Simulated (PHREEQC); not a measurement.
PHREEQC input (ion-association model, wateq4f.dat):

```
SOLUTION 1
  temp 30
  units mmol/kgw
  pH 7 charge
  S(6) 12
  Cl 4.2
  Al 1.4
END
```

Output (species under 1e-08 mol/kgw left out):

```
Initial solution 1.

-----------------------------Solution composition------------------------------

	Elements           Molality       Moles

	Al                1.400e-03   1.400e-03
	Cl                4.200e-03   4.200e-03
	S(6)              1.200e-02   1.200e-02

----------------------------Description of solution----------------------------

                                       pH  =   1.794      Charge balance
                                       pe  =   4.000
                        Activity of water  =   0.999
                 Ionic strength (mol/kgw)  =   2.623e-02
                       Mass of water (kg)  =   1.000e+00
                 Total alkalinity (eq/kg)  =  -2.400e-02
                       Temperature (°C)  =  30.00
                  Electrical balance (eq)  =   3.296e-17
 Percent error, 100*(Cat-|An|)/(Cat+|An|)  =   0.00
                               Iterations  =  12
                                  Total H  = 1.110364e+02
                                  Total O  = 5.555422e+01

----------------------------Distribution of species----------------------------

                                               Log       Log       Log    mole V
   Species          Molality    Activity  Molality  Activity     Gamma  cm³/mol

   H+              1.831e-02   1.609e-02    -1.737    -1.794    -0.056      0.00
   H2O             5.551e+01   9.994e-01     1.744    -0.000     0.000     18.09
Al            1.400e-03
   AlSO4+          1.010e-03   8.655e-04    -2.996    -3.063    -0.067     (0)
   Al+3            2.960e-04   9.216e-05    -3.529    -4.035    -0.507     (0)
   Al(SO4)2-       9.108e-05   7.803e-05    -4.041    -4.108    -0.067     (0)
   AlHSO4+2        2.414e-06   1.295e-06    -5.617    -5.888    -0.271     (0)
   AlOH+2          1.424e-07   7.848e-08    -6.846    -7.105    -0.259     (0)
Cl            4.200e-03
   Cl-             4.200e-03   3.576e-03    -2.377    -2.447    -0.070     (0)
S(6)          1.200e-02
   HSO4-           5.686e-03   4.871e-03    -2.245    -2.312    -0.067     (0)
   SO4-2           5.119e-03   2.786e-03    -2.291    -2.555    -0.264     (0)
   AlSO4+          1.010e-03   8.655e-04    -2.996    -3.063    -0.067     (0)
   Al(SO4)2-       9.108e-05   7.803e-05    -4.041    -4.108    -0.067     (0)
   AlHSO4+2        2.414e-06   1.295e-06    -5.617    -5.888    -0.271     (0)

------------------------------Saturation indices-------------------------------

  Phase               SI** log IAP   log K(303 K,   1 atm)

  Al(OH)3(a)       -9.14      1.34   10.48  Al(OH)3
  Basaluminite    -23.46     -0.76   22.70  Al4(OH)10SO4
  Boehmite         -6.90      1.34    8.24  AlOOH
  Diaspore         -5.24      1.34    6.58  AlOOH
  Gibbsite         -6.49      1.34    7.83  Al(OH)3
  H2(g)           -11.59    -14.76   -3.17  H2
  H2O(g)           -1.38     -0.00    1.38  H2O
  Jurbanite        -1.57     -4.80   -3.23  AlOHSO4
  O2(g)           -58.35    -61.28   -2.93  O2

**For a gas, SI = log10(fugacity). Fugacity = pressure * phi / 1 atm.
  For ideal gases, phi = 1.
```

This is a speciation only: nothing precipitates in the calculation. Rows of some solids may be left out of the saturation table. The pe isn't typed and stays at its default of 4, so the indices of metals, sulfur and redox gases mean little.
